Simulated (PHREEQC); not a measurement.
Part of a PHREEQC output (ion-association model, phreeqc.dat) (species under 1e-09 mol/kgw left out):

```
Initial solution 1.

-----------------------------Solution composition------------------------------

	Elements           Molality       Moles

	F                 2.820e-02   2.820e-02
	N(-3)             9.400e-03   9.400e-03
	Si                4.700e-03   4.700e-03

----------------------------Description of solution----------------------------

                                       pH  =   3.208      Charge balance
                                       pe  =   4.000
    Specific Conductance (µS/cm,  39°C)  = 1302
                        Density (g/cm³)  =   0.99307
                               Volume (L)  =   1.00788
                        Activity of water  =   1.000
                 Ionic strength (mol/kgw)  =   1.404e-02
                       Mass of water (kg)  =   1.000e+00
                 Total alkalinity (eq/kg)  =  -1.880e-02
                       Temperature (°C)  =  39.00
                  Electrical balance (eq)  =  -1.532e-12
 Percent error, 100*(Cat-|An|)/(Cat+|An|)  =  -0.00
                               Iterations  =   7
                                  Total H  = 1.110561e+02
                                  Total O  = 5.550923e+01

----------------------------Distribution of species----------------------------

                                               Log       Log       Log    mole V
   Species          Molality    Activity  Molality  Activity     Gamma  cm³/mol

   H+              6.888e-04   6.198e-04    -3.162    -3.208    -0.046      0.00
   H2O             5.551e+01   9.997e-01     1.744    -0.000     0.000     18.15
F             2.820e-02
   SiF6-2          3.947e-03   2.449e-03    -2.404    -2.611    -0.207     43.45
   HF              2.301e-03   2.309e-03    -2.638    -2.637     0.001     13.03
   F-              2.173e-03   1.917e-03    -2.663    -2.717    -0.055     -1.23
   HF2-            2.091e-05   1.850e-05    -4.680    -4.733    -0.053     22.59
N(-3)         9.400e-03
   NH4+            9.400e-03   8.254e-03    -2.027    -2.083    -0.056     18.32
   NH3             1.942e-08   1.948e-08    -7.712    -7.710     0.001     24.79
Si            4.700e-03
   SiF6-2          3.947e-03   2.449e-03    -2.404    -2.611    -0.207     43.45
   H4SiO4          7.528e-04   7.552e-04    -3.123    -3.122     0.001     51.09

------------------------------Saturation indices-------------------------------

  Phase               SI** log IAP   log K(312 K,   1 atm)

  Chalcedony        0.27     -3.12   -3.40  SiO2
  H2(g)           -14.50    -17.62   -3.13  H2
  H2O(g)           -1.16     -0.00    1.16  H2O
  NH3(g)           -9.23     -7.71    1.52  NH3
  O2(g)           -49.84    -52.82   -2.98  O2
  Quartz            0.66     -3.12   -3.78  SiO2
  SiO2(a)          -0.52     -3.12   -2.60  SiO2

**For a gas, SI = log10(fugacity). Fugacity = pressure * phi / 1 atm.
  For ideal gases, phi = 1.
```

Problem. What share of the Si does its main species hold, and what mean charge does dissolved Si carry?

Solution. SiF6-2 holds 84 % of the Si; over all its species the charge per Si is -1.68.

This is a speciation only: nothing precipitates in the calculation. Examples of supersaturated solids here: Quartz (slow to form), Chalcedony (slow to form). Others may be too. Species that the database lacks are ignored. At this temperature some constants are extrapolated from 25 °C, and those without enthalpy data are left unchanged. SiF6-2 is the database's only silicon fluoride. Rows of some solids may be left out of the saturation table. The pe isn't typed and stays at its default of 4, so the indices of metals, sulfur and redox gases mean little. The printed conductance leaves out ions that have no diffusion coefficient in the database. Solids whose constants lack an enthalpy keep their 25 °C log K in the table.
